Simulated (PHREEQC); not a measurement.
Part of a PHREEQC output (ion-association model, wateq4f.dat) (species under 1e-09 mol/kgw left out):

```
Initial solution 1.

-----------------------------Solution composition------------------------------

	Elements           Molality       Moles

	Fe(2)             2.000e-01   2.000e-01
	S(6)              2.022e-01   2.022e-01
	Zn                2.200e-03   2.200e-03

----------------------------Description of solution----------------------------

                                       pH  =   5.822      Charge balance
                                       pe  =   4.000
                        Activity of water  =   0.995
                 Ionic strength (mol/kgw)  =   4.091e-01
                       Mass of water (kg)  =   1.000e+00
                 Total alkalinity (eq/kg)  =   4.127e-17
                       Temperature (°C)  =  25.00
                  Electrical balance (eq)  =   1.038e-16
 Percent error, 100*(Cat-|An|)/(Cat+|An|)  =   0.00
                               Iterations  =  18
                                  Total H  = 1.110124e+02
                                  Total O  = 5.631502e+01

----------------------------Distribution of species----------------------------

                                               Log       Log       Log    mole V
   Species          Molality    Activity  Molality  Activity     Gamma  cm³/mol

   H+              1.954e-06   1.507e-06    -5.709    -5.822    -0.113      0.00
   OH-             1.019e-08   6.611e-09    -7.992    -8.180    -0.188     (0)
   H2O             5.551e+01   9.948e-01     1.744    -0.002     0.000     18.07
Fe(2)         2.000e-01
   Fe+2            1.016e-01   2.689e-02    -0.993    -1.570    -0.577     (0)
   FeSO4           9.841e-02   1.081e-01    -1.007    -0.966     0.041     (0)
   FeOH+           8.099e-06   5.615e-06    -5.092    -5.251    -0.159     (0)
   FeHSO4+         1.466e-06   1.071e-06    -5.834    -5.970    -0.136     (0)
S(6)          2.022e-01
   SO4-2           1.016e-01   2.261e-02    -0.993    -1.646    -0.653     (0)
   FeSO4           9.841e-02   1.081e-01    -1.007    -0.966     0.041     (0)
   ZnSO4           8.827e-04   9.699e-04    -3.054    -3.013     0.041     (0)
   Zn(SO4)2-2      6.260e-04   1.783e-04    -3.203    -3.749    -0.545     (0)
   HSO4-           4.873e-06   3.312e-06    -5.312    -5.480    -0.168     (0)
   FeHSO4+         1.466e-06   1.071e-06    -5.834    -5.970    -0.136     (0)
Zn            2.200e-03
   ZnSO4           8.827e-04   9.699e-04    -3.054    -3.013     0.041     (0)
   Zn+2            6.911e-04   1.830e-04    -3.160    -3.738    -0.577     (0)
   Zn(SO4)2-2      6.260e-04   1.783e-04    -3.203    -3.749    -0.545     (0)
   ZnOH+           1.813e-07   1.325e-07    -6.742    -6.878    -0.136     (0)

------------------------------Saturation indices-------------------------------

  Phase               SI** log IAP   log K(298 K,   1 atm)

  Bianchite        -3.63     -5.40   -1.76  ZnSO4:6H2O
  Goslarite        -3.44     -5.40   -1.96  ZnSO4:7H2O
  H2(g)           -19.64    -22.79   -3.15  H2
  H2O(g)           -1.51     -0.00    1.51  H2O
  Melanterite      -1.02     -3.23   -2.21  FeSO4:7H2O
  O2(g)           -43.90    -46.80   -2.89  O2
  Zincite(c)       -3.24      7.90   11.14  ZnO
  Zincosite        -8.39     -5.38    3.01  ZnSO4
  Zn(OH)2-a        -4.55      7.90   12.45  Zn(OH)2
  Zn(OH)2-b        -3.85      7.90   11.75  Zn(OH)2
  Zn(OH)2-c        -4.30      7.90   12.20  Zn(OH)2
  Zn(OH)2-e        -3.60      7.90   11.50  Zn(OH)2
  Zn(OH)2-g        -3.81      7.90   11.71  Zn(OH)2
  Zn2(OH)2SO4      -4.98      2.52    7.50  Zn2(OH)2SO4
  Zn3O(SO4)2      -21.88     -2.86   19.02  ZnO:2ZnSO4
  Zn4(OH)6SO4     -10.08     18.32   28.40  Zn4(OH)6SO4
  ZnMetal         -37.49    -11.74   25.76  Zn
  ZnO(a)           -3.41      7.90   11.31  ZnO
  ZnSO4:H2O        -4.82     -5.39   -0.57  ZnSO4:H2O

**For a gas, SI = log10(fugacity). Fugacity = pressure * phi / 1 atm.
  For ideal gases, phi = 1.
```

What share of the Fe does its main species hold, and what mean charge does dissolved Fe carry?

Fe+2 holds 51 % of the Fe; over all its species the charge per Fe is 1.02.

This is a speciation only: nothing precipitates in the calculation. Rows of some solids may be left out of the saturation table. The pe isn't typed and stays at its default of 4, so the indices of metals, sulfur and redox gases mean little.
